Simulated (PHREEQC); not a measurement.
## Acid rinse or clean (model solution)

Solution (70 °C): 0.095 mol/kgw H2SO4, 0.0057 mol/kgw CaCl2 and 0.14 mol/kgw MgCl2. Closed to the air; pH follows from the charge balance.

Computed with PHREEQC (ion-association model, wateq4f.dat).

Task: Give the saturation index SI = log(IAP/K) of Gypsum (CaSO4:2H2O), Epsomite (MgSO4:7H2O), before anything precipitates. Which could form?

Result: Gypsum -1.14; Epsomite -2.54. All of them are undersaturated. (pH 1.02.)

Away from 25 °C the constants follow the database's enthalpies or fits; those with neither stay at their 25 °C values.
